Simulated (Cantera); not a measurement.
Standard-state values (1 bar) from the NASA 1993 polynomials, evaluated with Cantera. Values are per mole of reaction as written; species without (g) are pure solids or liquids, kept so even where they would boil at 1 bar. TaC: taken at fixed stoichiometry.

Question: Between 300 and 1050 K, where is each reaction favourable under standard conditions?
- 3 CH3OH(g) + 5 O3(g) + 9 TaC = 9 TaO2(g) + 6 C2H2(g)

Answer: 
- 3 CH3OH(g) + 5 O3(g) + 9 TaC = 9 TaO2(g) + 6 C2H2(g): ΔG° is 323 kJ at 300 K and -733 kJ at 1050 K; it changes sign between 525 and 600 K. ΔH° is 708 kJ and ΔS° 1373 J/K at 1050 K.
